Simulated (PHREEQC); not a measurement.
Predominance of Ag at 25 °C: total Ag 2e-05 mol/kgw, in an inert sodium salt; pH is set by adding NaOH or an inert acid, and the ionic strength runs from 0.010 to 0.15 mol/kgw over the map. No CO2 enters from the air. The second axis is pe, inside the stability field of water, with full redox equilibrium. Only these solids could form: Ag2O, AgMetal.  Each point names the form that holds most of the Ag.

The numbers come from PHREEQC with the ion-association model, wateq4f.dat.

Task: Which form predominates at each of these points? (1) pH 6, pe 2 (Eh 0.12 V); (2) pH 11, pe -5.5 (Eh -0.33 V); (3) pH 2, pe 11 (Eh 0.65 V); (4) pH 3, pe 11 (Eh 0.65 V).

Result: (1) AgMetal (solid); (2) AgMetal (solid); (3) Ag+; (4) Ag+.

Phases and species missing from the database can't appear, and slow reactions may keep a real system off this map.
